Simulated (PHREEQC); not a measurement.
Part of a PHREEQC output (ion-association model, wateq4f.dat) (species under 1e-09 mol/kgw left out):

```
Initial solution 1.

-----------------------------Solution composition------------------------------

	Elements           Molality       Moles

	As(5)             7.100e-03   7.100e-03
	Na                3.200e-04   3.200e-04
	Ni                2.300e-01   2.300e-01
	P                 2.000e-04   2.000e-04
	S(6)              2.301e-01   2.301e-01

----------------------------Description of solution----------------------------

                                       pH  =   2.876      Charge balance
                                       pe  =   4.000
                        Activity of water  =   0.994
                 Ionic strength (mol/kgw)  =   4.283e-01
                       Mass of water (kg)  =   1.000e+00
                 Total alkalinity (eq/kg)  =  -7.100e-03
                       Temperature (°C)  =  25.00
                  Electrical balance (eq)  =   3.565e-10
 Percent error, 100*(Cat-|An|)/(Cat+|An|)  =   0.00
                               Iterations  =   9
                                  Total H  = 1.110341e+02
                                  Total O  = 5.645566e+01

----------------------------Distribution of species----------------------------

                                               Log       Log       Log    mole V
   Species          Molality    Activity  Molality  Activity     Gamma  cm³/mol

   H+              1.728e-03   1.329e-03    -2.763    -2.876    -0.114      0.00
   H2O             5.551e+01   9.941e-01     1.744    -0.003     0.000     18.07
As(5)         7.100e-03
   H2AsO4-         6.039e-03   4.413e-03    -2.219    -2.355    -0.136     (0)
   H3AsO4          1.061e-03   1.171e-03    -2.974    -2.932     0.043     (0)
   HAsO4-2         8.052e-07   2.296e-07    -6.094    -6.639    -0.545     (0)
Na            3.200e-04
   Na+             2.871e-04   2.045e-04    -3.542    -3.689    -0.147     (0)
   NaSO4-          3.286e-05   2.302e-05    -4.483    -4.638    -0.154     (0)
Ni            2.300e-01
   NiSO4           1.218e-01   1.344e-01    -0.914    -0.872     0.043     (0)
   Ni+2            1.076e-01   3.070e-02    -0.968    -1.513    -0.545     (0)
   Ni(SO4)2-2      5.685e-04   1.621e-04    -3.245    -3.790    -0.545     (0)
   NiOH+           4.336e-09   3.168e-09    -8.363    -8.499    -0.136     (0)
P             2.000e-04
   H2PO4-          1.779e-04   1.246e-04    -3.750    -3.904    -0.154     (0)
   H3PO4           2.211e-05   2.440e-05    -4.656    -4.613     0.043     (0)
   HPO4-2          2.561e-08   5.820e-09    -7.592    -8.235    -0.643     (0)
S(6)          2.301e-01
   NiSO4           1.218e-01   1.344e-01    -0.914    -0.872     0.043     (0)
   SO4-2           1.028e-01   2.246e-02    -0.988    -1.649    -0.661     (0)
   HSO4-           4.291e-03   2.903e-03    -2.367    -2.537    -0.170     (0)
   Ni(SO4)2-2      5.685e-04   1.621e-04    -3.245    -3.790    -0.545     (0)
   NaSO4-          3.286e-05   2.302e-05    -4.483    -4.638    -0.154     (0)

------------------------------Saturation indices-------------------------------

  Phase               SI** log IAP   log K(298 K,   1 atm)

  As2O5(cr)       -14.08     -5.86    8.23  As2O5
  Bunsenite        -8.21      4.24   12.45  NiO
  H2(g)           -13.75    -16.90   -3.15  H2
  H2O(g)           -1.51     -0.00    1.51  H2O
  Mirabilite       -7.94     -9.05   -1.11  Na2SO4:10H2O
  Morenosite       -0.82     -3.18   -2.36  NiSO4:7H2O
  Ni(OH)2          -6.57      4.23   10.80  Ni(OH)2
  Ni3(AsO4)2:8H2O  -9.87    -35.38  -25.51  Ni3(AsO4)2:8H2O
  Ni3(PO4)2        -8.65    -39.95  -31.30  Ni3(PO4)2
  Ni4(OH)6SO4     -22.46      9.54   32.00  Ni4(OH)6SO4
  O2(g)           -55.69    -58.58   -2.89  O2
  Retgersite       -1.14     -3.18   -2.04  NiSO4:6H2O
  Thenardite       -8.85     -9.03   -0.18  Na2SO4

**For a gas, SI = log10(fugacity). Fugacity = pressure * phi / 1 atm.
  For ideal gases, phi = 1.
```

**Question.** What share of the S does its main species hold, and what mean charge does dissolved S carry?

**Answer.** NiSO4 holds 53 % of the S; over all its species the charge per S is -0.92.

No solid was allowed to form. H3PO4, which wateq4f.dat lacks, is added to it with the constant of phreeqc.dat. The database has no phosphate complexes of Ni. The database has no arsenate complexes of Ni. Rows of some solids may be left out of the saturation table. The pe isn't typed and stays at its default of 4, so the indices of metals, sulfur and redox gases mean little.
